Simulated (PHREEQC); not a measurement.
PHREEQC input (ion-association model, phreeqc.dat):

```
SOLUTION 1
  temp 60
  units mol/kgw
  pH 7 charge
  S(-2) 0.21
  Na 0.21
  Cl 0.00117
  Zn 0.00012
END
```

Output (species under 1e-10 mol/kgw left out):

```
Initial solution 1.

-----------------------------Solution composition------------------------------

	Elements           Molality       Moles

	Cl                1.170e-03   1.170e-03
	Na                2.100e-01   2.100e-01
	S(-2)             2.100e-01   2.100e-01
	Zn                1.200e-04   1.200e-04

----------------------------Description of solution----------------------------

                                       pH  =   8.661      Charge balance
                                       pe  =   4.000
    Specific Conductance (µS/cm,  60°C)  = 35625
                        Density (g/cm³)  =   0.99031
                               Volume (L)  =   1.02172
                        Activity of water  =   0.993
                 Ionic strength (mol/kgw)  =   2.102e-01
                       Mass of water (kg)  =   1.000e+00
                 Total alkalinity (eq/kg)  =   2.091e-01
                       Temperature (°C)  =  60.00
                  Electrical balance (eq)  =   6.059e-18
 Percent error, 100*(Cat-|An|)/(Cat+|An|)  =   0.00
                               Iterations  =  18
                                  Total H  = 1.112235e+02
                                  Total O  = 5.550628e+01

----------------------------Distribution of species----------------------------

                                               Log       Log       Log    mole V
   Species          Molality    Activity  Molality  Activity     Gamma  cm³/mol

   OH-             6.393e-05   4.394e-05    -4.194    -4.357    -0.163     -3.16
   H+              2.779e-09   2.182e-09    -8.556    -8.661    -0.105      0.00
   H2O             5.551e+01   9.928e-01     1.744    -0.003     0.000     18.32
Cl            1.170e-03
   Cl-             1.170e-03   8.146e-04    -2.932    -3.089    -0.157     18.59
Na            2.100e-01
   Na+             2.100e-01   1.533e-01    -0.678    -0.815    -0.137      0.23
S(-2)         2.100e-01
   HS-             2.082e-01   1.431e-01    -0.682    -0.844    -0.163     21.66
   H2S             1.244e-03   1.305e-03    -2.905    -2.884     0.021     37.26
   S-2             2.496e-04   6.769e-05    -3.603    -4.169    -0.567     (0)
   Zn(HS)3-        8.983e-05   6.550e-05    -4.047    -4.184    -0.137     (0)
   Zn(HS)2         3.017e-05   3.167e-05    -4.520    -4.499     0.021     (0)
Zn            1.200e-04
   Zn(HS)3-        8.983e-05   6.550e-05    -4.047    -4.184    -0.137     (0)
   Zn(HS)2         3.017e-05   3.167e-05    -4.520    -4.499     0.021     (0)

------------------------------Saturation indices-------------------------------

  Phase               SI** log IAP   log K(333 K,   1 atm)

  H2(g)           -25.47    -28.61   -3.14  H2
  H2O(g)           -0.71     -0.00    0.71  H2O
  H2S(g)           -1.57     -9.51   -7.94  H2S
  Halite           -5.50     -3.90    1.60  NaCl
  O2(g)           -22.00    -25.06   -3.06  O2
  Sphalerite        1.05     -9.93  -10.98  ZnS
  Sulfur           18.29     22.44    4.15  S
  Zn(OH)2(e)      -11.93     -0.43   11.50  Zn(OH)2

**For a gas, SI = log10(fugacity). Fugacity = pressure * phi / 1 atm.
  For ideal gases, phi = 1.
```

No solid was allowed to form. The solution is supersaturated, for example in Sphalerite (slow to form), so a real one may precipitate; this is no full list. Complexes and solids missing from the database can't appear. At this temperature some constants are extrapolated from 25 °C, and those without enthalpy data are left unchanged. Rows of some solids may be left out of the saturation table. The pe isn't typed and stays at its default of 4, so the indices of metals, sulfur and redox gases mean little. Solids whose constants lack an enthalpy keep their 25 °C log K in the table.
